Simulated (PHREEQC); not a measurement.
Dissolve 0.081 mol/kgw HNO3 and 1.03e-05 mol/kgw H4SiO4 at 20 °C. Closed to the air; pH follows from the charge balance.

All values are PHREEQC results (ion-association model, wateq4f.dat), not measurements.

Problem. Give the saturation index SI = log(IAP/K) of Chalcedony (SiO2), SiO2(a) (SiO2), Quartz (SiO2), before anything precipitates. Which could form?

Solution. Chalcedony -1.37; SiO2(a) -2.22; Quartz -0.92. All of them are undersaturated. (pH 1.17.)
